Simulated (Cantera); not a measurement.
A Cantera script and what it prints.

```python
import numpy as np
import cantera as ct

gas_names = [...]  # 95 gases of nasa_gas.yaml made of C, F, H
cond_names = """
    C(gr) C6H6(L) C7H8(L) C8H18(L),n-octa
""".split()


# ... load() reads the species with a 1 bar reference pressure and builds the phases ...
atoms = {
    'CH2F2': {'C': 1, 'H': 2, 'F': 2},
    'F2': {'F': 2},
}
top_T = {'C(gr)': 4500}  # K; cautious upper limits of use, not melting points


# ... equilibrate(T, P, feed) seeds the gas with the atoms and calls Mixture.equilibrate('TP', solver="vcs", rtol=1e-11, max_steps=5000) ...
results = []
feed = {'CH2F2': 1, 'F2': 1.3}  # mol
T = 2873.15  # K
P = 133.322  # Pa
mix = equilibrate(T, P, feed)
results.append((T, P, feed, dict(zip(mix.species_names, mix.species_moles))))
x = sorted(zip(gas.X, gas.species_names), reverse=True)
print(f"T = {T:g} K  P = {P:g} Pa  gas = {mix.phase_moles(0):.4g} mol")
print("   x: " + "  ".join(f"{s} {v:.3e}" for v, s in x if v > 1e-06))
print("   condensed (mol): " + ("  ".join(f"{mix.phase(i).name} {mix.phase_moles(i):.4g}"
      for i in range(1, mix.n_phases) if mix.phase_moles(i) > 1e-12) or "none"))
```

Result:

```
T = 2873.15 K  P = 133.322 Pa  gas = 5.032 mol
   x: F 4.994e-01  HF 3.674e-01  C3 4.416e-02  CF 4.029e-02  H 2.971e-02  C 9.904e-03  C2 4.760e-03  CF2 3.544e-03  C5 4.571e-04  C2H 1.509e-04  H2 1.064e-04  C4 9.403e-05  C2HF 6.513e-06  C2H2,acetylene 3.805e-06  CH 2.084e-06  C2F2 1.255e-06
   condensed (mol): none
```

Cantera equilibrium calculation (NASA polynomials, part measured and part estimated; ideal gas, pure solids and liquids).
